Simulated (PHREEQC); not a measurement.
Predominance of Ag at 25 °C: total Ag 0.002 mol/kgw, S(6) 0.0032, C(4) 0.013, in an inert sodium salt; pH is set by adding NaOH or an inert acid, and the ionic strength runs from 0.064 to 0.22 mol/kgw over the map. No CO2 enters from the air. The second axis is pe, inside the stability field of water, with full redox equilibrium; C(-4) is shut off. Solids allowed: Ag2O, Ag2CO3, Ag2SO4, Acanthite, AgMetal. Others were left out.  Each point names the form that holds most of the Ag.

Model: ion-association model, wateq4f.dat, run in PHREEQC.

Task: Which form predominates at each of these points? (1) pH 6, pe 12.5 (Eh 0.74 V); (2) pH 2, pe 0.5 (Eh 0.03 V); (3) pH 12, pe 2 (Eh 0.12 V); (4) pH 1, pe 2 (Eh 0.12 V); (5) pH 3, pe 14 (Eh 0.83 V); (6) pH 11, pe 0.5 (Eh 0.03 V).

Result: (1) Ag+; (2) Acanthite (solid); (3) AgMetal (solid); (4) Acanthite (solid); (5) Ag+; (6) AgMetal (solid).

Phases and species missing from the database can't appear, and slow reactions may keep a real system off this map.
